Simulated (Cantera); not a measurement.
Adiabatic ignition

An adiabatic, constant-pressure homogeneous reactor starts with C2H4 : O2 : N2 = 1 : 2.5 : 9.4 (molar parts), at 1025 K and 4.50 bar.

Detailed kinetics in Cantera: GRI-Mech 3.0 (53 species, 325 reactions). GRI-Mech 3.0 was tuned for natural gas; its chemistry of ethylene as a main component is partial and can be far from experiment.

```
t (s)     T (K)  x C2H4     x O2     x H2O     x NO     x CH4
--------  -----  ------  -------  --------  -------  --------
6.00e-6    1025  0.0775    0.194    <1e-12   <1e-12    <1e-12
1.59e-5    1025  0.0775    0.194    <1e-12   <1e-12    <1e-12
4.19e-5    1025  0.0775    0.194    <1e-12   <1e-12    <1e-12
0.000111   1025  0.0775    0.194    <1e-12   <1e-12    <1e-12
0.000293   1025  0.0775    0.194    <1e-12   <1e-12    <1e-12
0.000775   1025  0.0775    0.194    <1e-12   <1e-12    <1e-12
0.00205    1025  0.0775    0.194  2.48e-12   <1e-12  1.58e-12
0.00542    1025  0.0775    0.194  8.71e-12   <1e-12  5.67e-12
0.0143     1025  0.0775    0.194  4.16e-11   <1e-12  2.71e-11
0.0379     1025  0.0775    0.194  6.01e-10   <1e-12  3.87e-10
0.100      2777  <1e-12  0.00434     0.123  0.00480    <1e-12
0.265      2777  <1e-12  0.00434     0.123  0.00480    <1e-12
0.700      2777  <1e-12  0.00434     0.123  0.00480    <1e-12
```
x: mole fraction; the columns are a selection and need not sum to one.

```yaml
time_of_steepest_temperature_rise: 80.1 ms
temperature at 0.700 s: 2777 K
equilibrium_temperature: 2777 K
x(C2H4) at 0.700 s: <1e-12 (gas-phase equilibrium <1e-12)
x(O2) at 0.700 s: 0.00434 (gas-phase equilibrium 0.00434)
x(H2O) at 0.700 s: 0.123 (gas-phase equilibrium 0.123)
```
